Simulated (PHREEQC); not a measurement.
PHREEQC input (ion-association model, wateq4f.dat):

```
SOLUTION 1
  temp 33
  units mol/kgw
  pH 7 charge
  C(4) 0.015
  K 0.001
  Na 0.014
  S(6) 0.16
  Cs 0.32
END
```

Output (species under 1e-12 mol/kgw left out):

```
Initial solution 1.

-----------------------------Solution composition------------------------------

	Elements           Molality       Moles

	C(4)              1.500e-02   1.500e-02
	Cs                3.200e-01   3.200e-01
	K                 1.000e-03   1.000e-03
	Na                1.400e-02   1.400e-02
	S(6)              1.600e-01   1.600e-01

----------------------------Description of solution----------------------------

                                       pH  =   7.928      Charge balance
                                       pe  =   4.000
                        Activity of water  =   0.991
                 Ionic strength (mol/kgw)  =   4.907e-01
                       Mass of water (kg)  =   1.000e+00
                 Total alkalinity (eq/kg)  =   1.500e-02
                       Total CO2 (mol/kg)  =   1.500e-02
                       Temperature (°C)  =  33.00
                  Electrical balance (eq)  =   3.164e-11
 Percent error, 100*(Cat-|An|)/(Cat+|An|)  =   0.00
                               Iterations  =   7
                                  Total H  = 1.110270e+02
                                  Total O  = 5.619100e+01

----------------------------Distribution of species----------------------------

                                               Log       Log       Log    mole V
   Species          Molality    Activity  Molality  Activity     Gamma  cm³/mol

   OH-             2.384e-06   1.503e-06    -5.623    -5.823    -0.200     (0)
   H+              1.548e-08   1.180e-08    -7.810    -7.928    -0.118      0.00
   H2O             5.551e+01   9.914e-01     1.744    -0.004     0.000     18.11
C(4)          1.500e-02
   HCO3-           1.452e-02   1.002e-02    -1.838    -1.999    -0.161     (0)
   CO2             2.208e-04   2.473e-04    -3.656    -3.607     0.049     (0)
   CO3-2           2.031e-04   4.601e-05    -3.692    -4.337    -0.645     (0)
   NaHCO3          4.220e-05   4.725e-05    -4.375    -4.326     0.049     (0)
   NaCO3-          1.543e-05   1.064e-05    -4.812    -4.973    -0.161     (0)
Cs            3.200e-01
   Cs+             3.200e-01   2.335e-01    -0.495    -0.632    -0.137     (0)
K             1.000e-03
   K+              8.066e-04   5.172e-04    -3.093    -3.286    -0.193     (0)
   KSO4-           1.934e-04   1.334e-04    -3.714    -3.875    -0.161     (0)
Na            1.400e-02
   Na+             1.189e-02   8.388e-03    -1.925    -2.076    -0.152     (0)
   NaSO4-          2.052e-03   1.415e-03    -2.688    -2.849    -0.161     (0)
   NaHCO3          4.220e-05   4.725e-05    -4.375    -4.326     0.049     (0)
   NaCO3-          1.543e-05   1.064e-05    -4.812    -4.973    -0.161     (0)
S(6)          1.600e-01
   SO4-2           1.578e-01   3.205e-02    -0.802    -1.494    -0.692     (0)
   NaSO4-          2.052e-03   1.415e-03    -2.688    -2.849    -0.161     (0)
   KSO4-           1.934e-04   1.334e-04    -3.714    -3.875    -0.161     (0)
   HSO4-           6.628e-08   4.403e-08    -7.179    -7.356    -0.178     (0)

------------------------------Saturation indices-------------------------------

  Phase               SI** log IAP   log K(306 K,   1 atm)

  CO2(g)           -2.05     -3.61   -1.56  CO2
  H2(g)           -23.86    -27.04   -3.18  H2
  H2O(g)           -1.31     -0.00    1.31  H2O
  Mirabilite       -4.93     -5.68   -0.75  Na2SO4:10H2O
  Nahcolite        -3.60     -4.08   -0.48  NaHCO3
  Natron           -7.52     -8.53   -1.01  Na2CO3:10H2O
  O2(g)           -32.85    -35.79   -2.95  O2
  Thenardite       -5.46     -5.65   -0.19  Na2SO4
  Thermonatrite    -8.56     -8.49    0.07  Na2CO3:H2O
  Trona           -11.43    -12.57   -1.14  NaHCO3:Na2CO3:2H2O

**For a gas, SI = log10(fugacity). Fugacity = pressure * phi / 1 atm.
  For ideal gases, phi = 1.
```

No solid was allowed to form. Complexes and solids missing from the database can't appear. Rows of some solids may be left out of the saturation table. The pe isn't typed and stays at its default of 4, so the indices of metals, sulfur and redox gases mean little. Solids whose constants lack an enthalpy keep their 25 °C log K in the table.
